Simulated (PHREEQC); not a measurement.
A solution holds 1.3 mol KCl, 0.093 mol Na2B4O7 and 2.3 mol NaCl per kg of water, at 30 °C. It is in equilibrium with CO2 at log p = 0 (atm). Otherwise closed; pH follows from the charge balance.

Equilibrium calculation in PHREEQC: Pitzer model, pitzer.dat.

Problem. Give the saturation index SI = log(IAP/K) of KB5O8:4H2O (KB5O8:4H2O), Trona (Na3H(CO3)2:2H2O), NaBO2:4H2O (NaBO2:4H2O), K2B4O7:4H2O (K2B4O7:4H2O), before anything precipitates. Which could form?

Solution. KB5O8:4H2O -0.97; Trona -4.13; NaBO2:4H2O -3.36; K2B4O7:4H2O -3.13. All of them are undersaturated. (pH 6.67.)

In brines, pH and single-ion activities rest on the MacInnes convention.

A positive SI says that a solid can form, not how fast.
